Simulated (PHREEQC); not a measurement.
Predominance of As at 25 °C: total As 0.003 mol/kgw, Br 0.07, in an inert sodium salt; pH is set by adding NaOH or an inert acid, and the ionic strength runs from 0.22 to 0.38 mol/kgw over the map. No CO2 enters from the air. The second axis is pe, inside the stability field of water, with full redox equilibrium. The run lets Arsenolite, As_native precipitate or redissolve, and no other solid.  Each point names the form that holds most of the As.

Computed with PHREEQC (ion-association model, wateq4f.dat).

Q: At pe = 8, how does the predominant form change with pH (grid from 1 to 12, step 1)?

A: H3AsO3 (aq) at pH 1; H3AsO4 (aq) at pH 2; H2AsO4- at pH 3 to 6; HAsO4-2 at pH 7 to 10; AsO4-3 at pH 11 to 12.

Q: At pe = 1, how does the predominant form change with pH (grid from 1 to 13, step 1)?

A: As_native (solid) at pH 1 to 2; H3AsO3 (aq) at pH 3 to 6; HAsO4-2 at pH 7 to 10; AsO4-3 at pH 11 to 13.

Phases and species missing from the database can't appear, and slow reactions may keep a real system off this map.  Bromine and chlorine redox is not in the database.
